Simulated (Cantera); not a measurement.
A perfectly stirred reactor is fed with CH4 : CO2 : H2 : N2 = 1 : 3.2 : 0.13 : 0.007 (molar parts), at 5.00 bar; it is held at 1975 K, and followed from long to short residence time.

Computed with Cantera and GRI-Mech 3.0 (53 species, 325 reactions).

x: mole fraction; the columns are a selection and need not sum to one.

```csv
τ (s),x CH4,x CO2,x H2,x CH2,x C2H6,x O,x OH
0.32,0.00121,0.156,0.141,6.80e-8,9.70e-8,3.31e-8,2.90e-5
0.22,0.00166,0.157,0.140,9.52e-8,1.83e-7,3.30e-8,2.91e-5
0.16,0.00214,0.159,0.139,1.26e-7,3.06e-7,3.28e-8,2.93e-5
0.11,0.00284,0.161,0.137,1.73e-7,5.47e-7,3.25e-8,2.95e-5
0.077,[?],0.164,0.135,[?],[?],3.19e-8,2.98e-5
0.054,0.00464,0.167,0.133,3.07e-7,1.51e-6,3.11e-8,3.03e-5
0.038,0.00578,0.173,0.129,4.02e-7,2.39e-6,2.99e-8,3.09e-5
0.027,0.00705,0.179,0.125,5.18e-7,3.66e-6,2.84e-8,3.17e-5
0.019,0.00854,0.188,0.120,6.65e-7,5.54e-6,2.67e-8,3.26e-5
0.013,[?],0.200,0.114,[?],[?],2.47e-8,3.38e-5
0.0093,0.0122,0.213,0.108,1.07e-6,1.23e-5,2.29e-8,3.50e-5
```

### Question
What belongs in the gaps?

### Answer

- 0.077, x CH4: 0.00367
- 0.077, x CH2: 2.31e-7
- 0.077, x C2H6: 9.21e-7
- 0.013, x CH4: 0.0104
- 0.013, x CH2: 8.61e-7
- 0.013, x C2H6: 8.52e-6
